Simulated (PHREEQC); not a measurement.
Part of a PHREEQC output (ion-association model, phreeqc.dat) (species under 1e-09 mol/kgw left out):

```
Initial solution 1.

-----------------------------Solution composition------------------------------

	Elements           Molality       Moles

	Br                1.200e-03   1.200e-03
	Cl                5.400e-01   5.400e-01
	Fe(2)             2.700e-01   2.700e-01
	K                 1.200e-03   1.200e-03

----------------------------Description of solution----------------------------

                                       pH  =   5.283      Charge balance
                                       pe  =   4.000
    Specific Conductance (µS/cm,  30°C)  = 41729
                        Density (g/cm³)  =   1.02493
                               Volume (L)  =   1.00921
                        Activity of water  =   0.987
                 Ionic strength (mol/kgw)  =   7.500e-01
                       Mass of water (kg)  =   1.000e+00
                 Total alkalinity (eq/kg)  =   5.729e-14
                       Temperature (°C)  =  30.00
                  Electrical balance (eq)  =   3.157e-11
 Percent error, 100*(Cat-|An|)/(Cat+|An|)  =   0.00
                               Iterations  =   6
                                  Total H  = 1.110124e+02
                                  Total O  = 5.550622e+01

----------------------------Distribution of species----------------------------

                                               Log       Log       Log    mole V
   Species          Molality    Activity  Molality  Activity     Gamma  cm³/mol

   H+              6.953e-06   5.215e-06    -5.158    -5.283    -0.125      0.00
   OH-             4.642e-09   2.778e-09    -8.333    -8.556    -0.223     -2.31
   H2O             5.551e+01   9.867e-01     1.744    -0.006     0.000     18.09
Br            1.200e-03
   Br-             1.200e-03   6.903e-04    -2.921    -3.161    -0.240     25.49
Cl            5.400e-01
   Cl-             5.094e-01   3.169e-01    -0.293    -0.499    -0.206     18.97
   FeCl+           3.059e-02   2.305e-02    -1.514    -1.637    -0.123     (0)
Fe(2)         2.700e-01
   Fe+2            2.394e-01   5.269e-02    -0.621    -1.278    -0.657    -20.35
   FeCl+           3.059e-02   2.305e-02    -1.514    -1.637    -0.123     (0)
   FeOH+           6.949e-06   4.552e-06    -5.158    -5.342    -0.184     (0)
K             1.200e-03
   K+              1.200e-03   7.369e-04    -2.921    -3.133    -0.212      9.85

------------------------------Saturation indices-------------------------------

  Phase               SI** log IAP   log K(303 K,   1 atm)

  H2(g)           -18.62    -21.74   -3.11  H2
  H2O(g)           -1.38     -0.01    1.38  H2O
  O2(g)           -44.40    -47.33   -2.93  O2
  Sylvite          -4.56     -3.63    0.92  KCl

**For a gas, SI = log10(fugacity). Fugacity = pressure * phi / 1 atm.
  For ideal gases, phi = 1.
```

Question: What share of the Cl does its main species hold, and what mean charge does dissolved Cl carry?

Answer: Cl- holds 94 % of the Cl; over all its species the charge per Cl is -0.89.

This is a speciation only: nothing precipitates in the calculation. The ionic strength is past about 0.7 mol/kgw, beyond the range of this activity model, so the values are rough. Complexes and solids missing from the database can't appear. Rows of some solids may be left out of the saturation table. The pe isn't typed and stays at its default of 4, so the indices of metals, sulfur and redox gases mean little. The printed conductance leaves out ions that have no diffusion coefficient in the database.
